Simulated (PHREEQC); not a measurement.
A solution holds 0.00027 mol AgF, 0.023 mol NaCl and 0.00015 mol Cu(NO3)2 per kg of water, at 20 °C. Closed to the air; pH follows from the charge balance.

Computed with PHREEQC (ion-association model, wateq4f.dat).

Q: Give the saturation index SI = log(IAP/K) of Cerargyrite (AgCl), Halite (NaCl), Cu2(OH)3NO3 (Cu2(OH)3NO3), Atacamite (Cu2(OH)3Cl), before anything precipitates. Which could form?

A: Cerargyrite +2.54; Halite -4.98; Cu2(OH)3NO3 -3.80; Atacamite -0.04. Supersaturated: Cerargyrite. (pH 5.80.)
